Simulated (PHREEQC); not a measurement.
PHREEQC input (ion-association model, phreeqc.dat):

```
SOLUTION 1
  temp 75
  units mol/kgw
  pH 7 charge
  N(5) 0.0144
  Cu(2) 0.0072
  Cl 0.000102
  Fe(3) 3.4e-05
END
```

Output:

```
Initial solution 1.

-----------------------------Solution composition------------------------------

	Elements           Molality       Moles

	Cl                1.020e-04   1.020e-04
	Cu(2)             7.200e-03   7.200e-03
	Fe(3)             3.400e-05   3.400e-05
	N(5)              1.440e-02   1.440e-02

----------------------------Description of solution----------------------------

                                       pH  =   4.086      Charge balance
                                       pe  =   4.000
    Specific Conductance (µS/cm,  75°C)  = 3754
                        Density (g/cm³)  =   0.97591
                               Volume (L)  =   1.02608
                        Activity of water  =   1.000
                 Ionic strength (mol/kgw)  =   2.167e-02
                       Mass of water (kg)  =   1.000e+00
                 Total alkalinity (eq/kg)  =  -6.800e-05
                       Temperature (°C)  =  75.00
                  Electrical balance (eq)  =   1.527e-13
 Percent error, 100*(Cat-|An|)/(Cat+|An|)  =   0.00
                               Iterations  =   8
                                  Total H  = 1.110126e+02
                                  Total O  = 5.554951e+01

----------------------------Distribution of species----------------------------

                                               Log       Log       Log    mole V
   Species          Molality    Activity  Molality  Activity     Gamma  cm³/mol

   H+              9.358e-05   8.199e-05    -4.029    -4.086    -0.057      0.00
   OH-             2.946e-09   2.502e-09    -8.531    -8.602    -0.071     -4.24
   H2O             5.551e+01   9.996e-01     1.744    -0.000     0.000     18.48
Cl            1.020e-04
   Cl-             9.385e-05   7.987e-05    -4.028    -4.098    -0.070     17.74
   CuCl+           8.153e-06   6.950e-06    -5.089    -5.158    -0.069     -6.71
   CuCl2           4.712e-10   4.736e-10    -9.327    -9.325     0.002     64.77
   FeCl+2          2.322e-11   1.258e-11   -10.634   -10.900    -0.266     (0)
   FeCl2+          1.346e-15   1.155e-15   -14.871   -14.938    -0.067     (0)
   CuCl3-          3.362e-16   2.866e-16   -15.473   -15.543    -0.069     (0)
   FeCl3           9.176e-21   9.221e-21   -20.037   -20.035     0.002     (0)
   CuCl4-2         5.708e-22   3.092e-22   -21.244   -21.510    -0.266     (0)
Cu(2)         7.200e-03
   Cu+2            7.164e-03   3.972e-03    -2.145    -2.401    -0.256    -27.58
   Cu2(OH)2+2      1.357e-05   7.205e-06    -4.867    -5.142    -0.275     (0)
   CuCl+           8.153e-06   6.950e-06    -5.089    -5.158    -0.069     -6.71
   CuOH+           5.681e-07   4.843e-07    -6.246    -6.315    -0.069     (0)
   Cu(OH)2         1.228e-08   1.234e-08    -7.911    -7.909     0.002     (0)
   CuCl2           4.712e-10   4.736e-10    -9.327    -9.325     0.002     64.77
   CuCl3-          3.362e-16   2.866e-16   -15.473   -15.543    -0.069     (0)
   Cu(OH)3-        1.062e-17   9.064e-18   -16.974   -17.043    -0.069     (0)
   CuCl4-2         5.708e-22   3.092e-22   -21.244   -21.510    -0.266     (0)
   Cu(OH)4-2       4.154e-26   2.205e-26   -25.382   -25.657    -0.275     (0)
Fe(3)         3.400e-05
   Fe(OH)2+        3.130e-05   2.691e-05    -4.504    -4.570    -0.066     (0)
   FeOH+2          2.426e-06   1.314e-06    -5.615    -5.881    -0.266     (0)
   Fe(OH)3         2.719e-07   2.733e-07    -6.566    -6.563     0.002     (0)
   Fe+3            4.412e-09   1.342e-09    -8.355    -8.872    -0.517     (0)
   Fe2(OH)2+4      9.979e-11   7.920e-12   -10.001   -11.101    -1.100     (0)
   FeCl+2          2.322e-11   1.258e-11   -10.634   -10.900    -0.266     (0)
   Fe(OH)4-        1.975e-11   1.699e-11   -10.704   -10.770    -0.066     (0)
   Fe3(OH)4+5      4.489e-14   8.566e-16   -13.348   -15.067    -1.719     (0)
   FeCl2+          1.346e-15   1.155e-15   -14.871   -14.938    -0.067     (0)
   FeCl3           9.176e-21   9.221e-21   -20.037   -20.035     0.002     (0)
H(0)          6.183e-20
   H2              3.091e-20   3.107e-20   -19.510   -19.508     0.002     28.58
N(5)          1.440e-02
   NO3-            1.440e-02   1.219e-02    -1.842    -1.914    -0.072     32.17
O(0)          5.658e-40
   O2              2.829e-40   2.843e-40   -39.548   -39.546     0.002     32.99

------------------------------Saturation indices-------------------------------

  Phase               SI** log IAP   log K(348 K,   1 atm)

  Fe(OH)3(a)       -1.51      3.39    4.89  Fe(OH)3
  Goethite          5.91      3.39   -2.52  FeOOH
  H2(g)           -16.37    -19.51   -3.13  H2
  H2O(g)           -0.42     -0.00    0.42  H2O
  Hematite         14.03      6.77   -7.26  Fe2O3
  O2(g)           -36.45    -39.55   -3.10  O2

**For a gas, SI = log10(fugacity). Fugacity = pressure * phi / 1 atm.
  For ideal gases, phi = 1.
```

This is a speciation only: nothing precipitates in the calculation. Saturation is exceeded, for instance for Hematite (slow to form), Goethite (slow to form); the values hold only as long as no solid forms. Complexes and solids missing from the database can't appear. Constants without temperature data keep their 25 °C values here. Rows of some solids may be left out of the saturation table. The pe isn't typed and stays at its default of 4, so the indices of metals, sulfur and redox gases mean little. Solids whose constants lack an enthalpy keep their 25 °C log K in the table.
